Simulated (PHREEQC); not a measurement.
Part of a PHREEQC output (ion-association model, phreeqc.dat) (species under 1e-09 mol/kgw left out):

```
Initial solution 1.

-----------------------------Solution composition------------------------------

	Elements           Molality       Moles

	Al                6.898e-06   6.898e-06
	Ca                1.271e-03   1.271e-03
	Cl                5.784e-04   5.784e-04  Charge balance
	Cu(2)             1.575e-06   1.575e-06
	F                 7.901e-05   7.901e-05
	K                 2.738e-03   2.738e-03
	Mg                4.692e-04   4.692e-04
	Na                8.531e-04   8.531e-04
	S(6)              4.792e-03   4.792e-03

----------------------------Description of solution----------------------------

                                       pH  =   2.740
                                       pe  =  11.400
    Specific Conductance (µS/cm,  65°C)  = 3116
                        Density (g/cm³)  =   0.98110
                               Volume (L)  =   1.01996
                        Activity of water  =   1.000
                 Ionic strength (mol/kgw)  =   1.251e-02
                       Mass of water (kg)  =   1.000e+00
                 Total alkalinity (eq/kg)  =  -3.146e-03
                       Temperature (°C)  =  65.00
                  Electrical balance (eq)  =  -4.617e-12
 Percent error, 100*(Cat-|An|)/(Cat+|An|)  =  -0.00
                               Iterations  =   9
                                  Total H  = 1.110156e+02
                                  Total O  = 5.552538e+01

----------------------------Distribution of species----------------------------

                                               Log       Log       Log    mole V
   Species          Molality    Activity  Molality  Activity     Gamma  cm³/mol

   H+              2.024e-03   1.820e-03    -2.694    -2.740    -0.046      0.00
   H2O             5.551e+01   9.998e-01     1.744    -0.000     0.000     18.37
Al            6.898e-06
   AlF2+           4.995e-06   4.438e-06    -5.301    -5.353    -0.051     (0)
   AlF+2           1.261e-06   7.859e-07    -5.899    -6.105    -0.205     (0)
   AlF3            5.415e-07   5.430e-07    -6.266    -6.265     0.001     (0)
   AlSO4+          7.514e-08   6.654e-08    -7.124    -7.177    -0.053     (0)
   Al+3            1.765e-08   6.783e-09    -7.753    -8.169    -0.415    -44.75
   Al(SO4)2-       5.496e-09   4.867e-09    -8.260    -8.313    -0.053     (0)
   AlF4-           2.307e-09   2.043e-09    -8.637    -8.690    -0.053     (0)
Ca            1.271e-03
   Ca+2            9.849e-04   6.131e-04    -3.007    -3.212    -0.206    -18.13
   CaSO4           2.781e-04   2.790e-04    -3.556    -3.554     0.001      8.45
   CaHSO4+         7.805e-06   6.901e-06    -5.108    -5.161    -0.053     (0)
Cl            5.784e-04
   Cl-             5.784e-04   5.106e-04    -3.238    -3.292    -0.054     18.03
   CuCl+           6.529e-09   5.770e-09    -8.185    -8.239    -0.054     -5.82
Cu(2)         1.575e-06
   Cu+2            1.187e-06   7.465e-07    -5.925    -6.127    -0.202    -27.31
   CuSO4           3.807e-07   3.818e-07    -6.419    -6.418     0.001     16.25
   CuCl+           6.529e-09   5.770e-09    -8.185    -8.239    -0.054     -5.82
F             7.901e-05
   HF              5.526e-05   5.542e-05    -4.258    -4.256     0.001     13.65
   F-              1.063e-05   9.376e-06    -4.973    -5.028    -0.055     -1.87
   AlF2+           4.995e-06   4.438e-06    -5.301    -5.353    -0.051     (0)
   AlF+2           1.261e-06   7.859e-07    -5.899    -6.105    -0.205     (0)
   AlF3            5.415e-07   5.430e-07    -6.266    -6.265     0.001     (0)
   MgF+            2.276e-07   2.015e-07    -6.643    -6.696    -0.053    -11.03
   NaF             4.018e-09   4.029e-09    -8.396    -8.395     0.001      8.23
   HF2-            2.582e-09   2.283e-09    -8.588    -8.641    -0.053     22.67
   AlF4-           2.307e-09   2.043e-09    -8.637    -8.690    -0.053     (0)
K             2.738e-03
   K+              2.671e-03   2.356e-03    -2.573    -2.628    -0.054      9.88
   KSO4-           6.771e-05   6.016e-05    -4.169    -4.221    -0.051     34.30
Mg            4.692e-04
   Mg+2            2.735e-04   1.717e-04    -3.563    -3.765    -0.202    -23.06
   MgSO4           1.955e-04   1.961e-04    -3.709    -3.708     0.001      6.80
   MgF+            2.276e-07   2.015e-07    -6.643    -6.696    -0.053    -11.03
Na            8.531e-04
   Na+             8.428e-04   7.468e-04    -3.074    -3.127    -0.053     -0.06
   NaSO4-          1.035e-05   9.192e-06    -4.985    -5.037    -0.051     11.67
   NaF             4.018e-09   4.029e-09    -8.396    -8.395     0.001      8.23
S(6)          4.792e-03
   SO4-2           3.173e-03   1.964e-03    -2.499    -2.707    -0.208     16.29
   HSO4-           1.059e-03   9.362e-04    -2.975    -3.029    -0.053     41.50
   CaSO4           2.781e-04   2.790e-04    -3.556    -3.554     0.001      8.45
   MgSO4           1.955e-04   1.961e-04    -3.709    -3.708     0.001      6.80
   KSO4-           6.771e-05   6.016e-05    -4.169    -4.221    -0.051     34.30
   NaSO4-          1.035e-05   9.192e-06    -4.985    -5.037    -0.051     11.67
   CaHSO4+         7.805e-06   6.901e-06    -5.108    -5.161    -0.053     (0)
   CuSO4           3.807e-07   3.818e-07    -6.419    -6.418     0.001     16.25
   AlSO4+          7.514e-08   6.654e-08    -7.124    -7.177    -0.053     (0)
   Al(SO4)2-       5.496e-09   4.867e-09    -8.260    -8.313    -0.053     (0)

------------------------------Saturation indices-------------------------------

  Phase               SI** log IAP   log K(338 K,   1 atm)

  Al(OH)3(a)       -8.45      0.05    8.50  Al(OH)3
  Alunite         -10.35    -16.11   -5.76  KAl3(SO4)2(OH)6
  Fluorite         -2.99    -13.27  -10.28  CaF2
  Gibbsite         -6.08      0.05    6.13  Al(OH)3
  Gypsum           -1.25     -5.92   -4.67  CaSO4:2H2O
  H2(g)           -28.44    -31.58   -3.14  H2
  H2O(g)           -0.61     -0.00    0.61  H2O
  Halite           -8.02     -6.42    1.60  NaCl
  O2(g)           -14.76    -17.83   -3.08  O2
  Sylvite          -7.00     -5.92    1.08  KCl

**For a gas, SI = log10(fugacity). Fugacity = pressure * phi / 1 atm.
  For ideal gases, phi = 1.
```

**Question.** What share of the K does its main species hold, and what mean charge does dissolved K carry?

**Answer.** K+ holds 98 % of the K; over all its species the charge per K is 0.95.

Precipitation was switched off in this run. At this temperature some constants are extrapolated from 25 °C, and those without enthalpy data are left unchanged. Fluoro complexes past AlF4- and FeF3 are missing from the database. Rows of some solids may be left out of the saturation table. Solids whose constants lack an enthalpy keep their 25 °C log K in the table.
